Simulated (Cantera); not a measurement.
What does this Cantera script print?

```python
import numpy as np
import cantera as ct

gas_names = """
    H HNO HNO2 HNO3 HO2 H2 H2O H2O2 N NH NH2 NH3 NH2OH NO NO2 NO3 N2 N2H2 N2H4 N2O O OH O2 O3 Si SiH
    SiH2 SiH3 SiH4 SiN SiO SiO2 Si2 Si2N Si3
""".split()
cond_names = """
    H2O(s) H2O(L) Si(cr) Si(L) SiO2(Lqz) SiO2(hqz) SiO2(L) Si2N2O(s) Si3N4(a)
""".split()


def load(file, names, dense=False):
    # The tables refer to 1 bar. Condensed volumes are neglected.
    table = {s.name: s for s in ct.Species.list_from_file(file)}
    out = []
    for n in names:
        d = dict(table[n].input_data)
        d["thermo"] = dict(d["thermo"], **{"reference-pressure": 1e5})
        if dense:
            d["equation-of-state"] = {"model": "constant-volume", "density": "1e6 g/cm^3"}
        out.append(ct.Species.from_dict(d))
    return out


gas = ct.Solution(thermo="ideal-gas", species=load("nasa_gas.yaml", gas_names))
cond = {s.name: ct.Solution(thermo="fixed-stoichiometry", species=[s], name=s.name)
        for s in load("nasa_condensed.yaml", cond_names, dense=True)}
atoms = {
    'Si2H6': {'Si': 2, 'H': 6},
    'NO': {'N': 1, 'O': 1},
    'H2': {'H': 2},
}
top_T = {'Si2N2O(s)': 2100, 'Si3N4(a)': 2400}  # K; cautious upper limits of use, not melting points


def equilibrate(T, P, feed):
    n = {}
    for name, mol in feed.items():
        for a, k in atoms[name].items():
            n[a] = n.get(a, 0.0) + k * mol
    gas.TPX = T, P, n
    mass = sum(n.values()) * gas.mean_molecular_weight
    gas.equilibrate("TP")
    valid = [c for c in cond.values() if c.min_temp <= T <= top_T.get(c.name, c.max_temp)]
    mix = ct.Mixture([(gas, mass / gas.mean_molecular_weight)] + [(c, 0.0) for c in valid])
    mix.T, mix.P = T, P
    mix.equilibrate("TP", solver="vcs", rtol=1e-11, max_steps=5000)
    return mix


results = []
P = 11  # Pa
for T in [700, 775, 850, 925, 1000, 1075, 1150, 1225, 1300, 1375]:
    for m in [0.33, 0.41, 0.51, 0.64, 0.8, 1, 1.3, 1.6, 2, 2.5, 3.1]:
        feed = {'Si2H6': 1, 'NO': m, 'H2': 1.8}  # mol
        mix = equilibrate(T, P, feed)
        results.append((T, P, feed, dict(zip(mix.species_names, mix.species_moles))))

for T, P, feed, n in results:
    print(f"{T:7g} {feed['NO']:10.4g}  " + (" + ".join(c for c in cond_names if n.get(c, 0) > 1e-12) or "gas only"))
```

It prints:

```
    700       0.33  Si(cr) + SiO2(Lqz) + Si2N2O(s)
    700       0.41  Si(cr) + SiO2(Lqz) + Si2N2O(s)
    700       0.51  Si(cr) + SiO2(Lqz) + Si2N2O(s)
    700       0.64  Si(cr) + SiO2(Lqz) + Si2N2O(s)
    700        0.8  Si(cr) + SiO2(Lqz) + Si2N2O(s)
    700          1  Si(cr) + SiO2(Lqz) + Si2N2O(s)
    700        1.3  Si(cr) + SiO2(Lqz) + Si2N2O(s)
    700        1.6  Si(cr) + SiO2(Lqz) + Si2N2O(s)
    700          2  SiO2(Lqz) + Si2N2O(s)
    700        2.5  SiO2(Lqz) + Si2N2O(s)
    700        3.1  SiO2(Lqz) + Si2N2O(s)
    775       0.33  Si(cr) + SiO2(Lqz) + Si2N2O(s)
    775       0.41  Si(cr) + SiO2(Lqz) + Si2N2O(s)
    775       0.51  Si(cr) + SiO2(Lqz) + Si2N2O(s)
    775       0.64  Si(cr) + SiO2(Lqz) + Si2N2O(s)
    775        0.8  Si(cr) + SiO2(Lqz) + Si2N2O(s)
    775          1  Si(cr) + SiO2(Lqz) + Si2N2O(s)
    775        1.3  Si(cr) + SiO2(Lqz) + Si2N2O(s)
    775        1.6  SiO2(Lqz) + Si2N2O(s)
    775          2  SiO2(Lqz) + Si2N2O(s)
    775        2.5  SiO2(Lqz) + Si2N2O(s)
    775        3.1  SiO2(Lqz) + Si2N2O(s)
    850       0.33  Si(cr) + SiO2(hqz) + Si2N2O(s)
    850       0.41  Si(cr) + SiO2(hqz) + Si2N2O(s)
    850       0.51  Si(cr) + SiO2(hqz) + Si2N2O(s)
    850       0.64  Si(cr) + SiO2(hqz) + Si2N2O(s)
    850        0.8  Si(cr) + SiO2(hqz) + Si2N2O(s)
    850          1  Si(cr) + SiO2(hqz) + Si2N2O(s)
    850        1.3  Si(cr) + SiO2(hqz) + Si2N2O(s)
    850        1.6  SiO2(hqz) + Si2N2O(s)
    850          2  SiO2(hqz) + Si2N2O(s)
    850        2.5  SiO2(hqz) + Si2N2O(s)
    850        3.1  SiO2(hqz) + Si2N2O(s)
    925       0.33  Si(cr) + SiO2(hqz) + Si2N2O(s)
    925       0.41  Si(cr) + SiO2(hqz) + Si2N2O(s)
    925       0.51  Si(cr) + SiO2(hqz) + Si2N2O(s)
    925       0.64  Si(cr) + SiO2(hqz) + Si2N2O(s)
    925        0.8  Si(cr) + SiO2(hqz) + Si2N2O(s)
    925          1  Si(cr) + SiO2(hqz) + Si2N2O(s)
    925        1.3  Si(cr) + SiO2(hqz) + Si2N2O(s)
    925        1.6  SiO2(hqz) + Si2N2O(s)
    925          2  SiO2(hqz) + Si2N2O(s)
    925        2.5  SiO2(hqz) + Si2N2O(s)
    925        3.1  SiO2(hqz) + Si2N2O(s)
   1000       0.33  Si(cr) + SiO2(hqz) + Si2N2O(s)
   1000       0.41  Si(cr) + SiO2(hqz) + Si2N2O(s)
   1000       0.51  Si(cr) + SiO2(hqz) + Si2N2O(s)
   1000       0.64  Si(cr) + SiO2(hqz) + Si2N2O(s)
   1000        0.8  Si(cr) + SiO2(hqz) + Si2N2O(s)
   1000          1  Si(cr) + SiO2(hqz) + Si2N2O(s)
   1000        1.3  Si(cr) + SiO2(hqz) + Si2N2O(s)
   1000        1.6  SiO2(hqz) + Si2N2O(s)
   1000          2  SiO2(hqz) + Si2N2O(s)
   1000        2.5  SiO2(hqz) + Si2N2O(s)
   1000        3.1  SiO2(hqz) + Si2N2O(s)
   1075       0.33  Si(cr) + SiO2(hqz) + Si2N2O(s)
   1075       0.41  Si(cr) + SiO2(hqz) + Si2N2O(s)
   1075       0.51  Si(cr) + SiO2(hqz) + Si2N2O(s)
   1075       0.64  Si(cr) + SiO2(hqz) + Si2N2O(s)
   1075        0.8  Si(cr) + SiO2(hqz) + Si2N2O(s)
   1075          1  Si(cr) + SiO2(hqz) + Si2N2O(s)
   1075        1.3  Si(cr) + SiO2(hqz) + Si2N2O(s)
   1075        1.6  SiO2(hqz) + Si2N2O(s)
   1075          2  SiO2(hqz) + Si2N2O(s)
   1075        2.5  SiO2(hqz) + Si2N2O(s)
   1075        3.1  SiO2(hqz) + Si2N2O(s)
   1150       0.33  Si(cr) + SiO2(hqz) + Si2N2O(s)
   1150       0.41  Si(cr) + SiO2(hqz) + Si2N2O(s)
   1150       0.51  Si(cr) + SiO2(hqz) + Si2N2O(s)
   1150       0.64  Si(cr) + SiO2(hqz) + Si2N2O(s)
   1150        0.8  Si(cr) + SiO2(hqz) + Si2N2O(s)
   1150          1  Si(cr) + SiO2(hqz) + Si2N2O(s)
   1150        1.3  Si(cr) + SiO2(hqz) + Si2N2O(s)
   1150        1.6  SiO2(hqz) + Si2N2O(s)
   1150          2  SiO2(hqz) + Si2N2O(s)
   1150        2.5  SiO2(hqz) + Si2N2O(s)
   1150        3.1  SiO2(hqz) + Si2N2O(s)
   1225       0.33  Si(cr) + SiO2(hqz) + Si2N2O(s)
   1225       0.41  Si(cr) + SiO2(hqz) + Si2N2O(s)
   1225       0.51  Si(cr) + SiO2(hqz) + Si2N2O(s)
   1225       0.64  Si(cr) + SiO2(hqz) + Si2N2O(s)
   1225        0.8  Si(cr) + SiO2(hqz) + Si2N2O(s)
   1225          1  Si(cr) + SiO2(hqz) + Si2N2O(s)
   1225        1.3  Si(cr) + SiO2(hqz) + Si2N2O(s)
   1225        1.6  SiO2(hqz) + Si2N2O(s)
   1225          2  SiO2(hqz) + Si2N2O(s)
   1225        2.5  SiO2(hqz) + Si2N2O(s)
   1225        3.1  SiO2(hqz) + Si2N2O(s)
   1300       0.33  Si(cr) + Si2N2O(s)
   1300       0.41  Si(cr) + Si2N2O(s)
   1300       0.51  Si(cr) + Si2N2O(s)
   1300       0.64  Si(cr) + Si2N2O(s)
   1300        0.8  Si(cr) + SiO2(hqz) + Si2N2O(s)
   1300          1  Si(cr) + SiO2(hqz) + Si2N2O(s)
   1300        1.3  Si(cr) + SiO2(hqz) + Si2N2O(s)
   1300        1.6  SiO2(hqz) + Si2N2O(s)
   1300          2  SiO2(hqz) + Si2N2O(s)
   1300        2.5  SiO2(hqz) + Si2N2O(s)
   1300        3.1  SiO2(hqz) + Si2N2O(s)
   1375       0.33  Si(cr) + Si2N2O(s)
   1375       0.41  Si(cr) + Si2N2O(s)
   1375       0.51  Si(cr) + Si2N2O(s)
   1375       0.64  Si(cr) + Si2N2O(s)
   1375        0.8  Si(cr) + Si2N2O(s)
   1375          1  Si(cr) + Si2N2O(s)
   1375        1.3  Si(cr) + Si2N2O(s)
   1375        1.6  SiO2(hqz) + Si2N2O(s)
   1375          2  SiO2(hqz) + Si2N2O(s)
   1375        2.5  SiO2(hqz) + Si2N2O(s)
   1375        3.1  SiO2(hqz) + Si2N2O(s)
```

These are equilibrium values from Cantera (NASA tables, ideal gas, pure condensed phases), not measurements of a reactor. The feed counts by its element totals alone. Mutual solubility and eutectic melting of coexisting phases are not modelled. The tables hold silica as quartz up to 1696 K and as liquid above; real silica turns to tridymite and cristobalite and melts near 1996 K.
